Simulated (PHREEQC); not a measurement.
Part of a PHREEQC output (ion-association model, wateq4f.dat) (species under 1e-09 mol/kgw left out):

```
Initial solution 1.

-----------------------------Solution composition------------------------------

	Elements           Molality       Moles

	Cl                8.650e-02   8.650e-02
	N(-3)             8.930e-02   8.930e-02
	Na                5.000e-04   5.000e-04

----------------------------Description of solution----------------------------

                                       pH  =   7.931      Charge balance
                                       pe  =   4.000
                        Activity of water  =   0.997
                 Ionic strength (mol/kgw)  =   8.650e-02
                       Mass of water (kg)  =   1.000e+00
                 Total alkalinity (eq/kg)  =   3.300e-03
                       Temperature (°C)  =  25.00
                  Electrical balance (eq)  =  -3.078e-17
 Percent error, 100*(Cat-|An|)/(Cat+|An|)  =  -0.00
                               Iterations  =   9
                                  Total H  = 1.113663e+02
                                  Total O  = 5.550622e+01

----------------------------Distribution of species----------------------------

                                               Log       Log       Log    mole V
   Species          Molality    Activity  Molality  Activity     Gamma  cm³/mol

   OH-             1.102e-06   8.510e-07    -5.958    -6.070    -0.112     (0)
   H+              1.411e-08   1.173e-08    -7.851    -7.931    -0.080      0.00
   H2O             5.551e+01   9.970e-01     1.744    -0.001     0.000     18.07
Cl            8.650e-02
   Cl-             8.650e-02   6.702e-02    -1.063    -1.174    -0.111     (0)
N(-3)         8.930e-02
   NH4+            8.600e-02   6.789e-02    -1.065    -1.168    -0.103     (0)
   NH3             3.299e-03   3.299e-03    -2.482    -2.482     0.000     (0)
Na            5.000e-04
   Na+             5.000e-04   3.956e-04    -3.301    -3.403    -0.102     (0)

------------------------------Saturation indices-------------------------------

  Phase               SI** log IAP   log K(298 K,   1 atm)

  H2(g)           -23.86    -27.01   -3.15  H2
  H2O(g)           -1.51     -0.00    1.51  H2O
  Halite           -6.16     -4.58    1.58  NaCl
  NH3(g)           -4.25     -2.48    1.77  NH3
  O2(g)           -35.47    -38.36   -2.89  O2

**For a gas, SI = log10(fugacity). Fugacity = pressure * phi / 1 atm.
  For ideal gases, phi = 1.
```

Q: What share of the N does its main species hold, and what mean charge does dissolved N carry?

A: NH4+ holds 96 % of the N; over all its species the charge per N is 0.96.

No solid was allowed to form. Species that the database lacks are ignored. Rows of some solids may be left out of the saturation table. The pe isn't typed and stays at its default of 4, so the indices of metals, sulfur and redox gases mean little.
